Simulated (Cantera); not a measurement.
Input: 1 mol TEOS, 0.3 mol CO2, a varied amount of H2, held at 0.133 bar.

Method: chemical equilibrium by Gibbs-energy minimisation in Cantera with the NASA 1993 tables (ideal gas, pure condensed phases). Candidate condensed phases: C, C6H6, C7H8, C8H18, H2O, Si, SiC, SiO2; 123 gas species. The feed counts by its element totals alone. Mutual solubility and eutectic melting of coexisting phases are not modelled. The tables hold silica as quartz up to 1696 K and as liquid above; real silica turns to tridymite and cristobalite and melts near 1996 K. Rates play no part.

Q: What condenses at these points (T in °C, n(H2) in mol): (1200, 15); (1700, 11); (1600, 5.1); (600, 22); (1500, 2.4); (700, 7.4)?

A: 
```json
[
 {"T (°C)": "1200", "n(H2) in mol": "15", "condensed phases": "C + SiC + SiO2", "Si condensed (%)": "99.5"},
 {"T (°C)": "1700", "n(H2) in mol": "11", "condensed phases": "C + SiC", "Si condensed (%)": "96.0"},
 {"T (°C)": "1600", "n(H2) in mol": "5.1", "condensed phases": "C + SiC", "Si condensed (%)": "96.9"},
 {"T (°C)": "600", "n(H2) in mol": "22", "condensed phases": "C + SiO2", "Si condensed (%)": "100.0"},
 {"T (°C)": "1500", "n(H2) in mol": "2.4", "condensed phases": "C + SiC", "Si condensed (%)": "97.6"},
 {"T (°C)": "700", "n(H2) in mol": "7.4", "condensed phases": "C + SiO2", "Si condensed (%)": "100.0"}
]
```
